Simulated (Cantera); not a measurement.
Input: 1 mol C2F6, 0.041 mol CH4, equilibrated at 3050 K and 1.00 bar.

Equilibrium computed with Cantera from the NASA thermochemical tables; the gas is ideal and each condensed phase is pure. Candidate condensed phases: C, C6H6, C7H8, C8H18; 95 gas species. The feed counts by its element totals alone. The tables' values for C2F4 are old estimates; treat these amounts as uncertain. Gases not in the tables: C2F6 and larger saturated fluorocarbons. Rates play no part.

Question: What is the equilibrium state?

Answer: 
| Quantity | Value |
|---|---|
| x(CF2) | 0.459 |
| x(F) | 0.406 |
| x(HF) | 0.0442 |
| x(CF4) | 0.0379 |
| x(CF) | 0.0305 |
| x(CF3) | 0.0220 |
| x(C2F2) | 0.000173 |
| x(C3) | 0.000106 |
| x(C) | 4.74e-5 |
| gas amount | 3.712 mol |
| log10 activity of C(graphite) (absent) | -0.23 |
